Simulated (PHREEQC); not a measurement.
A made-up water analysis in mmol/kgw, 20 °C, pH 7.86, pe 1.3: Na 0.00915; K 0.00812; Ca 0.0417; Mg 0.816; Cl 0.267; S(6) 0.235; Alkalinity (meq/kgw) 1.04; Fe(2) 0.0191; Mn(2) 0.000489; Ba 0.00449.

Valence states are taken as typed.

Equilibrium calculation in PHREEQC: ion-association model, wateq4f.dat.

Question: The ionic strength comes out as 0.00278 mol/kgw. What activity coefficients do CO3-2, SO4-2, Na+, Cl-, K+ get?

Answer: CO3-2 0.80, SO4-2 0.80, Na+ 0.94, Cl- 0.94, K+ 0.94.

This is a speciation only: nothing precipitates in the calculation. The solution is supersaturated, for example in Barite, Siderite, so a real one may precipitate; this is no full list.
